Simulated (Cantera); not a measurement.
Feed: 1 mol acetone, 2.6 mol H2, held at 1 atm.

Cantera equilibrium calculation (NASA polynomials, part measured and part estimated; ideal gas, pure solids and liquids). Candidate condensed phases: C, C6H6, C7H8, C8H18, H2O; 131 gas species. Ions and electrons are included (thermal ionisation). The feed counts by its element totals alone. Rates play no part. All values below are at 2727 °C.

Base state: H2 0.683, CO 0.142, H 0.130, C2H2 (acetylene) 0.0425, C2H 0.00139, C4H2 0.00110, C3 0.000308, C2H2 (vinylidene) 0.000134 (mole fractions); condensed: C(graphite).

Question: What changes in the equilibrium state with this change: H2 from 2.6 to 94 mol?

Answer: 
```json
[
 {"species": "H2", "before": "0.683", "after": "0.837"},
 {"species": "H", "before": "0.130", "after": "0.144"},
 {"species": "CO", "before": "0.142", "after": "0.00947"},
 {"species": "C2H2 (acetylene)", "before": "0.0425", "after": "0.00898"},
 {"species": "C6H2", "before": "3.04e-5", "after": "1.91e-7"},
 {"species": "C4H2", "before": "0.00110", "after": "4.02e-5"},
 {"species": "C(graphite), mol", "before": "1.34", "after": "0"}
]
```

Question: What changes in the equilibrium state with this change: pressure from 1 atm to 21.0 Pa?

Answer: 
```json
[
 {"species": "H", "before": "0.130", "after": "0.826"},
 {"species": "CO", "before": "0.142", "after": "0.0748"},
 {"species": "C", "before": "5.00e-5", "after": "0.0602"},
 {"species": "H2", "before": "0.683", "after": "0.00575"},
 {"species": "C2H2 (acetylene)", "before": "0.0425", "after": "2.23e-5"},
 {"species": "C3", "before": "0.000308", "after": "0.0231"},
 {"species": "CH3", "before": "0.000111", "after": "<1e-9"},
 {"species": "CH4", "before": "3.69e-5", "after": "<1e-9"},
 {"species": "C4H2", "before": "0.00110", "after": "3.60e-8"},
 {"species": "C(graphite), mol", "before": "1.34", "after": "0"}
]
```

Question: What changes in the equilibrium state with this change: pressure from 1 atm to 13.3 mbar?

Answer: 
```tsv
species	before	after
H	0.130	0.635
H2	0.683	0.216
CO	0.142	0.0983
C3	0.000308	0.0234
C2H2 (acetylene)	0.0425	0.0134
CH4	3.69e-5	4.84e-8
C5	5.64e-6	0.000428
C2	3.13e-5	0.00238
C(graphite), mol	1.34	0.746
```
